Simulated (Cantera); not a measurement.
Feed: 1 mol MgO, 0.48 mol Br2, equilibrated at 1250 K and 8.60 bar.

Method: chemical equilibrium by Gibbs-energy minimisation in Cantera with the NASA 1993 tables (ideal gas, pure condensed phases). Candidate condensed phases: Br2, Mg, MgBr2, MgO; 10 gas species. The numbers say what is thermodynamically allowed, not how fast it happens.

Base state: Br2 0.979, Br 0.0206, MgBr2 0.000593, O2 0.000296 (mole fractions); condensed: MgO(s).

What changes in the equilibrium state with this change: pressure from 8.60 bar to 10.0 mbar?


```
species        before    after
-----------  --------  -------
Br2             0.979    0.544
Br             0.0206    0.450
MgBr2        0.000593  0.00381
O2           0.000296  0.00191
MgO(s), mol     1.000    0.998
```

What changes in the equilibrium state with this change: temperature from 1250 K to 1098.15 K?


```
species        before    after
-----------  --------  -------
Br2             0.979    0.994
Br             0.0206  0.00560
MgBr2        0.000593  5.93e-5
O2           0.000296  2.96e-5
MgO(s), mol     1.000    1.000
```

What changes in the equilibrium state with this change: MgO replaced by Si?


```
species        before    after
-----------  --------  -------
SiBr4               0    0.959
SiBr2               0   0.0212
SiBr3               0   0.0196
Br2             0.979  7.25e-8
Br             0.0206  5.61e-6
MgBr2        0.000593        0
O2           0.000296        0
MgO(s), mol     1.000        0
Si(s), mol          0    0.756
```
The tables' values for SiBr3 are old estimates; treat these amounts as uncertain. Further candidate phases: Si.
